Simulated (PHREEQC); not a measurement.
Part of a PHREEQC output (ion-association model, wateq4f.dat) (species under 1e-09 mol/kgw left out):

```
Initial solution 1.

-----------------------------Solution composition------------------------------

	Elements           Molality       Moles

	Cs                5.100e-05   5.100e-05
	F                 5.791e-03   5.791e-03
	N(-3)             8.800e-04   8.800e-04
	Si                4.400e-04   4.400e-04

----------------------------Description of solution----------------------------

                                       pH  =   2.938      Charge balance
                                       pe  =   4.000
                        Activity of water  =   1.000
                 Ionic strength (mol/kgw)  =   2.562e-03
                       Mass of water (kg)  =   1.000e+00
                 Total alkalinity (eq/kg)  =  -4.860e-03
                       Temperature (°C)  =  20.00
                  Electrical balance (eq)  =  -3.010e-13
 Percent error, 100*(Cat-|An|)/(Cat+|An|)  =  -0.00
                               Iterations  =  17
                                  Total H  = 1.110192e+02
                                  Total O  = 5.550631e+01

----------------------------Distribution of species----------------------------

                                               Log       Log       Log    mole V
   Species          Molality    Activity  Molality  Activity     Gamma  cm³/mol

   H+              1.214e-03   1.153e-03    -2.916    -2.938    -0.022      0.00
   H2O             5.551e+01   9.999e-01     1.744    -0.000     0.000     18.05
Cs            5.100e-05
   Cs+             5.100e-05   4.826e-05    -4.292    -4.316    -0.024     (0)
F             5.791e-03
   HF              1.944e-03   1.945e-03    -2.711    -2.711     0.000     (0)
   F-              1.301e-03   1.230e-03    -2.886    -2.910    -0.024     (0)
   SiF6-2          4.173e-04   3.357e-04    -3.380    -3.474    -0.095     (0)
   H2F2            1.178e-05   1.179e-05    -4.929    -4.929     0.000     (0)
   HF2-            9.310e-06   8.805e-06    -5.031    -5.055    -0.024     (0)
N(-3)         8.800e-04
   NH4+            8.800e-04   8.327e-04    -3.056    -3.079    -0.024     (0)
Si            4.400e-04
   SiF6-2          4.173e-04   3.357e-04    -3.380    -3.474    -0.095     (0)
   H4SiO4          2.268e-05   2.269e-05    -4.644    -4.644     0.000     (0)

------------------------------Saturation indices-------------------------------

  Phase               SI** log IAP   log K(293 K,   1 atm)

  Chalcedony       -1.03     -4.64   -3.61  SiO2
  Cristobalite     -0.99     -4.64   -3.66  SiO2
  H2(g)           -13.88    -17.00   -3.13  H2
  H2O(g)           -1.64     -0.00    1.64  H2O
  NH3(g)          -11.41     -9.54    1.87  NH3
  O2(g)           -57.16    -60.01   -2.85  O2
  Quartz           -0.59     -4.64   -4.06  SiO2
  Silicagel        -1.57     -4.64   -3.07  SiO2
  SiO2(a)          -1.89     -4.64   -2.75  SiO2

**For a gas, SI = log10(fugacity). Fugacity = pressure * phi / 1 atm.
  For ideal gases, phi = 1.
```

**Question.** What share of the Si does its main species hold, and what mean charge does dissolved Si carry?

**Answer.** SiF6-2 holds 95 % of the Si; over all its species the charge per Si is -1.90.

No solid was allowed to form. SiF6-2 is the database's only silicon fluoride. Rows of some solids may be left out of the saturation table. The pe isn't typed and stays at its default of 4, so the indices of metals, sulfur and redox gases mean little.
